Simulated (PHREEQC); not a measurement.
PHREEQC input (ion-association model, wateq4f.dat):

```
SOLUTION 1
  temp 20
  units mol/kgw
  pH 7 charge
  S(6) 0.245
  Ni 0.125
END
```

Output (species under 1e-12 mol/kgw left out):

```
Initial solution 1.

-----------------------------Solution composition------------------------------

	Elements           Molality       Moles

	Ni                1.250e-01   1.250e-01
	S(6)              2.450e-01   2.450e-01

----------------------------Description of solution----------------------------

                                       pH  =   1.097      Charge balance
                                       pe  =   4.000
                        Activity of water  =   0.993
                 Ionic strength (mol/kgw)  =   3.876e-01
                       Mass of water (kg)  =   1.000e+00
                 Total alkalinity (eq/kg)  =  -2.400e-01
                       Temperature (°C)  =  20.00
                  Electrical balance (eq)  =   4.500e-12
 Percent error, 100*(Cat-|An|)/(Cat+|An|)  =   0.00
                               Iterations  =  11
                                  Total H  = 1.112524e+02
                                  Total O  = 5.648622e+01

----------------------------Distribution of species----------------------------

                                               Log       Log       Log    mole V
   Species          Molality    Activity  Molality  Activity     Gamma  cm³/mol

   H+              1.033e-01   7.997e-02    -0.986    -1.097    -0.111      0.00
   H2O             5.551e+01   9.928e-01     1.744    -0.003     0.000     18.05
Ni            1.250e-01
   Ni+2            7.528e-02   2.166e-02    -1.123    -1.664    -0.541     (0)
   NiSO4           4.958e-02   5.421e-02    -1.305    -1.266     0.039     (0)
   Ni(SO4)2-2      1.417e-04   4.078e-05    -3.849    -4.390    -0.541     (0)
   NiOH+           3.545e-11   2.596e-11   -10.450   -10.586    -0.135     (0)
S(6)          2.450e-01
   HSO4-           1.367e-01   9.370e-02    -0.864    -1.028    -0.164     (0)
   SO4-2           5.840e-02   1.341e-02    -1.234    -1.873    -0.639     (0)
   NiSO4           4.958e-02   5.421e-02    -1.305    -1.266     0.039     (0)
   Ni(SO4)2-2      1.417e-04   4.078e-05    -3.849    -4.390    -0.541     (0)

------------------------------Saturation indices-------------------------------

  Phase               SI** log IAP   log K(293 K,   1 atm)

  Bunsenite       -12.22      0.53   12.75  NiO
  H2(g)           -10.19    -13.32   -3.13  H2
  H2O(g)           -1.64     -0.00    1.64  H2O
  Morenosite       -1.16     -3.56   -2.40  NiSO4:7H2O
  Ni(OH)2          -9.90      0.52   10.42  Ni(OH)2
  Ni4(OH)6SO4     -33.97     -1.97   32.00  Ni4(OH)6SO4
  O2(g)           -64.53    -67.38   -2.85  O2
  Retgersite       -1.50     -3.56   -2.05  NiSO4:6H2O

**For a gas, SI = log10(fugacity). Fugacity = pressure * phi / 1 atm.
  For ideal gases, phi = 1.
```

Precipitation was switched off in this run. Rows of some solids may be left out of the saturation table. The pe isn't typed and stays at its default of 4, so the indices of metals, sulfur and redox gases mean little.
